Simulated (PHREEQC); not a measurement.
Part of a PHREEQC output (ion-association model, wateq4f.dat) (species under 1e-09 mol/kgw left out):

```
Initial solution 1.

-----------------------------Solution composition------------------------------

	Elements           Molality       Moles

	Cl                3.100e-02   3.100e-02
	Mn(2)             1.700e-04   1.700e-04
	Na                3.100e-02   3.100e-02
	S(6)              5.417e-02   5.417e-02
	Zn                5.400e-02   5.400e-02

----------------------------Description of solution----------------------------

                                       pH  =   5.541      Charge balance
                                       pe  =   4.000
                        Activity of water  =   0.998
                 Ionic strength (mol/kgw)  =   1.498e-01
                       Mass of water (kg)  =   1.000e+00
                 Total alkalinity (eq/kg)  =   1.814e-15
                       Temperature (°C)  =  20.00
                  Electrical balance (eq)  =  -1.198e-11
 Percent error, 100*(Cat-|An|)/(Cat+|An|)  =  -0.00
                               Iterations  =  10
                                  Total H  = 1.110124e+02
                                  Total O  = 5.572290e+01

----------------------------Distribution of species----------------------------

                                               Log       Log       Log    mole V
   Species          Molality    Activity  Molality  Activity     Gamma  cm³/mol

   H+              3.550e-06   2.876e-06    -5.450    -5.541    -0.091      0.00
   OH-             3.218e-09   2.355e-09    -8.492    -8.628    -0.136     (0)
   H2O             5.551e+01   9.976e-01     1.744    -0.001     0.000     18.05
Cl            3.100e-02
   Cl-             3.028e-02   2.227e-02    -1.519    -1.652    -0.133     (0)
   ZnCl+           6.921e-04   5.132e-04    -3.160    -3.290    -0.130     (0)
   ZnCl2           1.133e-05   1.173e-05    -4.946    -4.931     0.015     (0)
   MnCl+           4.846e-06   3.678e-06    -5.315    -5.434    -0.120     (0)
   ZnOHCl          2.648e-06   2.741e-06    -5.577    -5.562     0.015     (0)
   ZnCl3-          3.834e-07   2.843e-07    -6.416    -6.546    -0.130     (0)
   MnCl2           3.455e-08   3.576e-08    -7.462    -7.447     0.015     (0)
   ZnCl4-2         9.187e-09   3.048e-09    -8.037    -8.516    -0.479     (0)
Mn(2)         1.700e-04
   Mn+2            1.128e-04   4.053e-05    -3.948    -4.392    -0.445     (0)
   MnSO4           5.231e-05   5.414e-05    -4.281    -4.266     0.015     (0)
   MnCl+           4.846e-06   3.678e-06    -5.315    -5.434    -0.120     (0)
   MnCl2           3.455e-08   3.576e-08    -7.462    -7.447     0.015     (0)
Na            3.100e-02
   Na+             2.981e-02   2.268e-02    -1.526    -1.644    -0.119     (0)
   NaSO4-          1.191e-03   9.112e-04    -2.924    -3.040    -0.116     (0)
S(6)          5.417e-02
   SO4-2           2.529e-02   8.277e-03    -1.597    -2.082    -0.485     (0)
   ZnSO4           1.931e-02   1.999e-02    -1.714    -1.699     0.015     (0)
   Zn(SO4)2-2      4.161e-03   1.398e-03    -2.381    -2.854    -0.474     (0)
   NaSO4-          1.191e-03   9.112e-04    -2.924    -3.040    -0.116     (0)
   MnSO4           5.231e-05   5.414e-05    -4.281    -4.266     0.015     (0)
   HSO4-           2.771e-06   2.080e-06    -5.557    -5.682    -0.125     (0)
Zn            5.400e-02
   Zn+2            2.982e-02   1.071e-02    -1.526    -1.970    -0.445     (0)
   ZnSO4           1.931e-02   1.999e-02    -1.714    -1.699     0.015     (0)
   Zn(SO4)2-2      4.161e-03   1.398e-03    -2.381    -2.854    -0.474     (0)
   ZnCl+           6.921e-04   5.132e-04    -3.160    -3.290    -0.130     (0)
   ZnCl2           1.133e-05   1.173e-05    -4.946    -4.931     0.015     (0)
   ZnOH+           3.638e-06   2.770e-06    -5.439    -5.557    -0.118     (0)
   ZnOHCl          2.648e-06   2.741e-06    -5.577    -5.562     0.015     (0)
   ZnCl3-          3.834e-07   2.843e-07    -6.416    -6.546    -0.130     (0)
   Zn(OH)2         1.568e-08   1.623e-08    -7.805    -7.790     0.015     (0)
   ZnCl4-2         9.187e-09   3.048e-09    -8.037    -8.516    -0.479     (0)

------------------------------Saturation indices-------------------------------

  Phase               SI** log IAP   log K(293 K,   1 atm)

  Bianchite        -2.30     -4.06   -1.76  ZnSO4:6H2O
  Birnessite      -17.83     25.77   43.60  MnO2
  Goslarite        -2.06     -4.06   -2.00  ZnSO4:7H2O
  H2(g)           -19.08    -22.21   -3.13  H2
  H2O(g)           -1.64     -0.00    1.64  H2O
  Halite           -4.87     -3.30    1.57  NaCl
  Hausmannite     -23.14     39.15   62.29  Mn3O4
  Manganite        -9.11     16.23   25.34  MnOOH
  Mirabilite       -4.03     -5.38   -1.35  Na2SO4:10H2O
  MnCl2:4H2O      -10.19     -7.70    2.49  MnCl2:4H2O
  MnSO4            -9.34     -6.47    2.86  MnSO4
  Nsutite         -16.79     25.77   42.56  MnO2
  O2(g)           -46.75    -49.60   -2.85  O2
  Pyrochroite      -8.51      6.69   15.20  Mn(OH)2
  Pyrolusite      -16.42     25.77   42.19  MnO2
  Thenardite       -5.20     -5.37   -0.17  Na2SO4
  Zincite(c)       -2.30      9.11   11.41  ZnO
  Zincosite        -7.30     -4.05    3.25  ZnSO4
  Zn(OH)2-a        -3.34      9.11   12.45  Zn(OH)2
  Zn(OH)2-b        -2.64      9.11   11.75  Zn(OH)2
  Zn(OH)2-c        -3.09      9.11   12.20  Zn(OH)2
  Zn(OH)2-e        -2.39      9.11   11.50  Zn(OH)2
  Zn(OH)2-g        -2.60      9.11   11.71  Zn(OH)2
  Zn2(OH)2SO4      -2.44      5.06    7.50  Zn2(OH)2SO4
  Zn2(OH)3Cl       -4.17     11.03   15.20  Zn2(OH)3Cl
  Zn3O(SO4)2      -18.79      1.01   19.80  ZnO:2ZnSO4
  Zn4(OH)6SO4      -5.12     23.28   28.40  Zn4(OH)6SO4
  Zn5(OH)8Cl2      -7.33     31.17   38.50  Zn5(OH)8Cl2
  ZnCl2           -12.52     -5.27    7.25  ZnCl2
  ZnMetal         -36.19     -9.97   26.22  Zn
  ZnO(a)           -2.20      9.11   11.31  ZnO
  ZnSO4:H2O        -3.62     -4.05   -0.44  ZnSO4:H2O

**For a gas, SI = log10(fugacity). Fugacity = pressure * phi / 1 atm.
  For ideal gases, phi = 1.
```

Q: What share of the Cl does its main species hold, and what mean charge does dissolved Cl carry?

A: Cl- holds 98 % of the Cl; over all its species the charge per Cl is -0.95.

Precipitation was switched off in this run. Rows of some solids may be left out of the saturation table. The pe isn't typed and stays at its default of 4, so the indices of metals, sulfur and redox gases mean little.
